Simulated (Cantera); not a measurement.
What does this Cantera script print?

```python
import numpy as np
import cantera as ct

gas_names = [...]  # 151 gases of nasa_gas.yaml made of C, H, N, O, Si
cond_names = """
    C(gr) C6H6(L) C7H8(L) C8H18(L),n-octa H2O(s) H2O(L) Si(cr) Si(L) SiC(b) SiO2(Lqz) SiO2(hqz) SiO2(L)
    Si2N2O(s) Si3N4(a)
""".split()


# ... load() reads the species with a 1 bar reference pressure and builds the phases ...
atoms = {
    'SiO2': {'Si': 1, 'O': 2},
    'C': {'C': 1},
    'N2': {'N': 2},
    'CH4': {'C': 1, 'H': 4},
}
top_T = {'C(gr)': 4500, 'SiC(b)': 3050, 'Si2N2O(s)': 2100, 'Si3N4(a)': 2400}  # K; cautious upper limits of use, not melting points


# ... equilibrate(T, P, feed) seeds the gas with the atoms and calls Mixture.equilibrate('TP', solver="vcs", rtol=1e-11, max_steps=5000) ...
results = []
feed = {'SiO2': 1, 'C': 1.5, 'N2': 2.2, 'CH4': 0.61}  # mol
P = 133.322  # Pa
for T in [1350, 1450, 1550, 1650, 1750, 1850, 1950, 2050, 2150]:
    mix = equilibrate(T, P, feed)
    results.append((T, P, feed, dict(zip(mix.species_names, mix.species_moles))))

top = {s: max(r[3][s] / sum(r[3][g] for g in gas_names) for r in results) for s in gas_names}
cols = sorted((s for s in top if top[s] > 1e-06), key=lambda s: -top[s])[:6]
seen = [c for c in cond_names if any(r[3].get(c, 0) > 1e-12 for r in results)]
print("log10 of partial pressures in bar; condensed amounts in mol")
print(f"{'T/K':>10s}" + "".join(f"{s[:9]:>10s}" for s in cols + seen))
for T, P, feed, n in results:
    ng = sum(n[g] for g in gas_names)
    print(f"{T:10.4g}" + "".join(f"{np.log10(max(n[s] / ng * P / 1e5, 1e-99)):10.3f}" for s in cols)
          + "".join(f"{n.get(c, 0):10.4g}" for c in seen))
```

Result:

```
log10 of partial pressures in bar; condensed amounts in mol
       T/K        N2        CO        H2       SiO        Si         H     C(gr)    SiC(b) Si2N2O(s)
      1350    -3.290    -3.345    -3.434    -7.112   -12.876    -7.340    0.6097         0    0.4999
      1450    -3.279    -3.328    -3.473    -5.958   -10.651    -6.761         0    0.4074    0.2943
      1550    -3.277    -3.341    -3.481    -4.741    -8.924    -6.242         0    0.4286    0.2522
      1650    -3.267    -3.418    -3.524    -3.961    -7.519    -5.804         0    0.5547         0
      1750    -3.268    -3.418    -3.527    -3.961    -6.656    -5.397         0     0.554         0
      1850    -3.269    -3.419    -3.532    -3.964    -5.888    -5.035         0    0.5512         0
      1950    -3.272    -3.419    -3.543    -3.978    -5.204    -4.712         0    0.5391         0
      2050    -3.282    -3.418    -3.568    -4.029    -4.609    -4.428         0    0.4931         0
      2150    -3.306    -3.411    -3.618    -4.202    -4.136    -4.184         0    0.3559         0
```

Method: chemical equilibrium by Gibbs-energy minimisation in Cantera with the NASA 1993 tables (ideal gas, pure condensed phases). N2 is the only nitrogen source here; it is nearly inert below about 1500 K, so the nitride shown seldom forms there in practice. Mutual solubility and eutectic melting of coexisting phases are not modelled. The tables' values for SiN are old estimates; treat these amounts as uncertain. Gases not in the tables: Si2H6 and higher silanes.
